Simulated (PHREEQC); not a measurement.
PHREEQC input (Pitzer model, pitzer.dat):

```
SOLUTION 1
  temp 25
  units mol/kgw
  pH 7 charge
  Br 3
  Na 3
  Cl 0.58
  Sr 0.29
  Si 4.3e-05
END
```

Output (species under 1e-12 mol/kgw left out):

```
Initial solution 1.

-----------------------------Solution composition------------------------------

	Elements           Molality       Moles

	Br                3.000e+00   3.000e+00
	Cl                5.800e-01   5.800e-01
	Na                3.000e+00   3.000e+00
	Si                4.300e-05   4.300e-05
	Sr                2.900e-01   2.900e-01

----------------------------Description of solution----------------------------

                                       pH  =   6.336      Charge balance
                                       pe  =   4.000
    Specific Conductance (µS/cm,  25°C)  = 179388
                        Density (g/cm³)  =   1.24205
                               Volume (L)  =   1.09066
                        Activity of water  =   0.864
                 Ionic strength (mol/kgw)  =   3.870e+00
                       Mass of water (kg)  =   1.000e+00
                 Total alkalinity (eq/kg)  =  -2.076e-16
                       Temperature (°C)  =  25.00
                  Electrical balance (eq)  =  -7.550e-15
 Percent error, 100*(Cat-|An|)/(Cat+|An|)  =  -0.00
                               Iterations  =  11
                         Gamma iterations  =   6
                      Osmotic coefficient  =   1.17715
                         Density of water  =   0.99704
                                  Total H  = 1.110126e+02
                                  Total O  = 5.550639e+01

----------------------------Distribution of species----------------------------

                                                    MacInnes  MacInnes
                                MacInnes       Log       Log       Log    mole V
   Species          Molality    Activity  Molality  Activity     Gamma  cm³/mol

   H+              1.598e-07   4.611e-07    -6.796    -6.336     0.460      0.00
   OH-             7.441e-08   1.897e-08    -7.128    -7.722    -0.593      1.94
   H2O             5.551e+01   8.644e-01     1.744    -0.063     0.000     18.07
Br            3.000e+00
   Br-             3.000e+00   2.035e+00     0.477     0.308    -0.169     25.99
Cl            5.800e-01
   Cl-             5.800e-01   3.342e-01    -0.237    -0.476    -0.239     19.73
Na            3.000e+00
   Na+             3.000e+00   3.470e+00     0.477     0.540     0.063      0.73
Si            4.300e-05
   H4SiO4          4.291e-05   6.027e-05    -4.367    -4.220     0.147     52.08
   H3SiO4-         8.542e-08   1.927e-08    -7.068    -7.715    -0.647     29.80
Sr            2.900e-01
   Sr+2            2.900e-01   2.429e-01    -0.538    -0.615    -0.077    -13.53

------------------------------Saturation indices-------------------------------

  Phase               SI** log IAP   log K(298 K,   1 atm)

  Chalcedony       -0.54     -4.09   -3.55  SiO2
  H2O(g)           -1.57     -0.06    1.50  H2O
  Halite           -1.52      0.06    1.58  NaCl
  Quartz           -0.11     -4.09   -3.98  SiO2
  SiO2(a)          -1.43     -4.09   -2.66  SiO2

**For a gas, SI = log10(fugacity). Fugacity = pressure * phi / 1 atm.
  For ideal gases, phi = 1.
```

No solid was allowed to form. In brines, pH and single-ion activities rest on the MacInnes convention. Rows of some solids may be left out of the saturation table. The pe isn't typed and stays at its default of 4, so the indices of metals, sulfur and redox gases mean little.
